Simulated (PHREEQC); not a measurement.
PHREEQC input (ion-association model, wateq4f.dat):

```
SOLUTION_MASTER_SPECIES
  An  An-  0  An  62.0  # stands for a non-complexing anion
SOLUTION_SPECIES
  An- = An-
    -log_k 0
    -gamma 3.0 0
PHASES
  Fix_H+
    H+ = H+
    -log_k 0
SOLUTION 1
  temp 25
  units mmol/kgw
  pH 7 charge
  Cl 12.8
  Sr 4.3
  Mg 2.1
  S(6) 9
  Cu(2) 9
  Na 5
  An 5
END
SELECTED_OUTPUT 1
  -reset false
  -pH true
  -pe true
  -ionic_strength true
  -water true
  -totals Cl Cu Mg Na S Sr Cu(1) Cu(2) S(-2) S(6)
  -molalities Hfo_wOH Hfo_wOH2+ Hfo_wO- Hfo_sOH Hfo_sOH2+ Hfo_sO- Hfo_sOCu+ Hfo_wOCu+ Hfo_wSO4- Hfo_wOHSO4-2
    Hfo_sOHSr+2 Hfo_wOSr+ Hfo_wOSrOH Hfo_wOMg+
  -saturation_indices Celestite Brucite Cu(OH)2 Brochantite Antlerite Atacamite Halite Mirabilite Epsomite Chalcanthite
USER_PUNCH 1
  -headings sigma psi
  10 PUNCH EDL("sigma", "Hfo"), EDL("psi", "Hfo")
PRINT
  -reset false
USE solution 1
SURFACE 1
  Hfo_wOH 0.00337079 600 1.5
  Hfo_sOH 8.42697e-05
EQUILIBRIUM_PHASES 1
  Fix_H+ -4 HAn 10
    -force_equality true
  O2(g) -0.68 10
END
# ... the last block is repeated for the other 12 points of pH, with NaOH or the acid as the point needs
```

Selected output (columns that matter, 11 of 13 rows; pH added in front):

```
pH	mu	Cl	Cu	Mg	Na	S	Sr	si_Celestite	si_Brucite	si_Cu(OH)2	si_Brochantite	si_Antlerite	si_Atacamite	si_Halite
4	0.047185	0.0128	0.0087995	0.0020999	0.0049999	0.0074692	0.0042998	1.2105	-11.924	-3.0979	-3.8287	-2.3207	-2.2404	-5.9552
4.67	0.044461	0.0128	0.0078167	0.0020999	0.0049999	0.0075492	0.0042999	1.2325	-10.584	-1.8081	0.0106	0.2288	-0.3283	-5.9512
5.33	0.043374	0.0128	0.0068173	0.0020999	0.0064852	0.0078418	0.0042998	1.2595	-9.2682	-0.5554	3.732	2.6974	1.5186	-5.8365
6.67	0.044049	0.012799	0.0064017	0.0020999	0.011962	0.0081568	0.0042998	1.3103	-6.6049	1.6669	10.007	6.7496	4.6246	-5.5705
7.33	0.043688	0.012799	0.0064001	0.0020998	0.015447	0.0081702	0.0042998	1.3284	-5.2901	2.3448	11.42	7.4857	5.3216	-5.4584
8	0.042217	0.012799	0.0064612	0.0020994	0.019225	0.0081872	0.0042998	1.3367	-3.9495	2.7603	11.75	7.3994	5.4841	-5.3611
8.67	0.042235	0.012799	0.0066805	0.0020924	0.021098	0.0084034	0.0042996	1.3453	-2.6143	2.8627	10.83	6.3776	5.0188	-5.3209
9.33	0.043415	0.012799	0.0071336	0.001993	0.022567	0.0088554	0.0042965	1.3595	-1.3247	2.8972	9.6703	5.1831	4.4269	-5.2937
10.67	0.044346	0.012799	0.0087435	0.00072228	0.026681	0.0089979	0.0041084	1.3553	0.8779	2.9846	7.3633	2.7887	3.2611	-5.2227
11.33	0.046506	0.012799	0.0089399	0.00071512	0.029736	0.0089992	0.003758	1.3107	2.0979	2.9887	6.0592	1.4805	2.6076	-5.1787
12	0.057369	0.012799	0.0089922	0.0010546	0.041921	0.0089994	0.0029595	1.1672	3.3198	2.9571	4.5743	0.0272	1.8672	-5.0431
```

Along this series the solution becomes supersaturated in solids that the run did not let form, among them Celestite, Brucite, Cu(OH)2, Brochantite, Antlerite. The database's constant for dissolved Cu(OH)2 is higher than later reviews accept.
